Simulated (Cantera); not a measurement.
# Thermodynamics of silicon etching in halogen gases, feed Si + HBr

Feed: 1 mol Si, 2.8 mol HBr, equilibrated at 1150 K.

Cantera equilibrium calculation (NASA polynomials, part measured and part estimated; ideal gas, pure solids and liquids). Candidate condensed phases: Br2, Si; 19 gas species. The tables' values for SiBr3 are old estimates; treat these amounts as uncertain. Rates play no part.

From 1.00 Pa to 1.00 bar the condensed part is Si(s). The main Si-bearing gas is SiBr2 at 1.00 Pa and SiBr4 at 1.00 bar. The share of Si in condensed phases is highest at 0.190 bar (31.0 %) and lowest at 1.00 Pa (2.3 %).

```csv
P (Pa),x H2,x SiBr2,x HBr,x SiBr4,x SiHBr3,x SiBr3,n Si(s)
1,0.358,0.343,0.286,0.00348,5.28e-5,0.00364,0.0228
5.20,0.369,0.323,0.281,0.0161,0.000256,0.00761,0.0456
27,0.399,0.265,0.265,0.0563,0.00102,0.0129,0.117
140,0.452,0.174,0.229,0.126,0.00301,0.0156,0.215
720,0.510,0.0952,0.180,0.194,0.00665,0.0143,0.282
3700,0.557,0.0468,0.132,0.241,0.0123,0.0112,0.308
19000,0.589,0.0218,0.0924,0.267,0.0206,0.00804,0.310
100000,0.609,0.00970,0.0626,0.279,0.0328,0.00548,0.301
```
x: gas mole fraction; n: condensed amount in mol.
